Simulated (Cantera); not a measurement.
A closed system holds: 1 mol Al₂O₃, 0.39 mol MgCl₂, 0.12 mol O₂, held at 1.33 mbar.

Equilibrium computed with Cantera from the NASA thermochemical tables; the gas is ideal and each condensed phase is pure. Candidate condensed phases: Al, AlCl₃, Al₂O₃, Mg, MgAl₂O₄, MgCl₂, MgO; 22 gas species. Mutual solubility and eutectic melting of coexisting phases are not modelled. The tables' values for AlCl₂ are old estimates; treat these amounts as uncertain. Condensed phases not in the tables: AlOCl, alloys, solid solutions and most ternary compounds. The numbers say what is thermodynamically allowed, not how fast it happens.

x: gas mole fraction; n: condensed amount in mol.

```csv
T (K),x Cl₂,x Cl,x MgCl₂,x AlCl₃,x O₂,n Al₂O₃(s),n MgAl₂O₄(s),n MgCl₂(s),n MgCl₂(l)
875,0.996,0.00126,0.00260,0.000432,5.39e-8,0.760,0.240,0.149,0
1025,(withheld),(withheld),(withheld),(withheld),(withheld),0.715,0.274,0,(withheld)
1175,0.563,0.0744,0.337,0.0258,8.25e-6,0.739,0.255,0,0
1325,0.400,0.267,0.323,0.00868,0.000792,0.753,0.245,0,0
1475,0.159,0.537,0.291,0.00335,0.00894,0.766,0.233,0,0
1625,0.0371,0.671,0.276,0.00166,0.0141,0.775,0.225,0,0
1775,(withheld),0.713,0.266,(withheld),(withheld),0.774,0.226,0,0
1925,0.00237,0.730,0.258,0.000617,0.00850,0.770,0.229,0,0
```

Problem. Fill in the missing entries.

Solution. 
- 1025, x Cl₂: 0.672
- 1025, x Cl: 0.0126
- 1025, x MgCl₂: 0.251
- 1025, x AlCl₃: 0.0643
- 1025, x O₂: 2.48e-8
- 1025, n MgCl₂(l): 0.0273
- 1775, x Cl₂: 0.00861
- 1775, x AlCl₃: 0.000955
- 1775, x O₂: 0.0118
